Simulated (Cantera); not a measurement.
A Cantera script and what it prints.

```python
import numpy as np
import cantera as ct

gas_names = """
    CL2 TiOCL2 O2 TiCL3 TiO
""".split()
cond_names = """
    TiO(a) TiO(b) TiO(L) TiCL4(L) Ti3O5(a) Ti3O5(b) Ti3O5(L) TiCL3(s) Ti4O7(s) Ti4O7(L) TiCL2(s)
""".split()


# ... load() reads the species with a 1 bar reference pressure and builds the phases ...
species = {s.name: s for s in load("nasa_gas.yaml", gas_names) + load("nasa_condensed.yaml", cond_names)}
# Each term lists the table entries of one substance; the one whose range holds T is used.
reactions = {
    '5 TiO + 4 Cl2(g) = 2 TiCl4 + Ti3O5':
        [(-5, ['TiO(a)', 'TiO(b)', 'TiO(L)']), (-4, ['CL2']), (2, ['TiCL4(L)']), (1, ['Ti3O5(a)', 'Ti3O5(b)', 'Ti3O5(L)'])],
    '9 TiOCl2(g) = 6 TiCl3 + 2 O2(g) + Ti3O5':
        [(-9, ['TiOCL2']), (6, ['TiCL3(s)']), (2, ['O2']), (1, ['Ti3O5(a)', 'Ti3O5(b)', 'Ti3O5(L)'])],
    '6 TiCl3(g) + 7 TiO(g) = Ti4O7 + 9 TiCl2':
        [(-6, ['TiCL3']), (-7, ['TiO']), (1, ['Ti4O7(s)', 'Ti4O7(L)']), (9, ['TiCL2(s)'])],
}


def pick(names, T):
    return next(species[n] for n in names if species[n].thermo.min_temp <= T <= species[n].thermo.max_temp)


results = []
for label, terms in reactions.items():
    print(label)
    print("     T/K   dH/kJ  dS/(J/K)   dG/kJ   log10 K")
    for T in [300, 450, 460, 470, 480, 490, 500, 510, 520, 530, 540]:
        used = [(nu, pick(names, T)) for nu, names in terms]
        dH = sum(nu * s.thermo.h(T) for nu, s in used) / 1e6
        dS = sum(nu * s.thermo.s(T) for nu, s in used) / 1e3
        dG = dH - T * dS / 1e3
        logK = -dG * 1e6 / (ct.gas_constant * T * np.log(10))
        results.append((label, T, dH, dS, dG, logK, [s.name for _, s in used]))
        print(f"{T:8g} {dH:8.1f} {dS:8.1f} {dG:8.1f} {logK:8.2f}")
```

It prints:

```
5 TiO + 4 Cl2(g) = 2 TiCl4 + Ti3O5
     T/K   dH/kJ  dS/(J/K)   dG/kJ   log10 K
     300  -1354.0   -431.4  -1224.6   213.21
     450  -1337.6   -387.0  -1163.4   135.05
     460  -1323.4   -355.4  -1159.9   131.71
     470  -1322.4   -353.4  -1156.3   128.51
     480  -1321.5   -351.4  -1152.8   125.45
     490  -1320.5   -349.4  -1149.3   122.51
     500  -1319.6   -347.5  -1145.8   119.70
     510  -1318.7   -345.7  -1142.4   117.00
     520  -1317.8   -343.9  -1138.9   114.40
     530  -1316.9   -342.2  -1135.5   111.91
     540  -1316.0   -340.6  -1132.1   109.50
9 TiOCl2(g) = 6 TiCl3 + 2 O2(g) + Ti3O5
     T/K   dH/kJ  dS/(J/K)   dG/kJ   log10 K
     300  -1879.4  -1510.0  -1426.4   248.35
     450  -1856.3  -1447.8  -1204.8   139.85
     460  -1841.6  -1415.0  -1190.7   135.20
     470  -1840.1  -1411.8  -1176.5   130.76
     480  -1838.6  -1408.7  -1162.4   126.50
     490  -1837.1  -1405.7  -1148.4   122.42
     500  -1835.7  -1402.7  -1134.3   118.50
     510  -1834.2  -1399.7  -1120.3   114.74
     520  -1832.7  -1396.9  -1106.3   111.13
     530  -1831.2  -1394.0  -1092.4   107.66
     540  -1829.7  -1391.3  -1078.5   104.32
6 TiCl3(g) + 7 TiO(g) = Ti4O7 + 9 TiCl2
     T/K   dH/kJ  dS/(J/K)   dG/kJ   log10 K
     300  -5188.4  -2549.8  -4423.5   770.19
     450  -5160.3  -2474.2  -4047.0   469.75
     460  -5158.3  -2469.7  -4022.2   456.73
     470  -5156.3  -2465.4  -3997.6   444.27
     480  -5154.3  -2461.1  -3972.9   432.33
     490  -5152.2  -2456.9  -3948.3   420.89
     500  -5150.1  -2452.7  -3923.8   409.91
     510  -5148.0  -2448.5  -3899.3   399.36
     520  -5145.9  -2444.5  -3874.8   389.22
     530  -5143.8  -2440.4  -3850.4   379.47
     540  -5141.7  -2436.4  -3826.0   370.09
```

Cantera with NASA thermochemical tables; ideal gases at 1 bar, condensed phases pure. TiO: taken at fixed stoichiometry. Condensed species are held in their standard states even where they would react or evaporate.
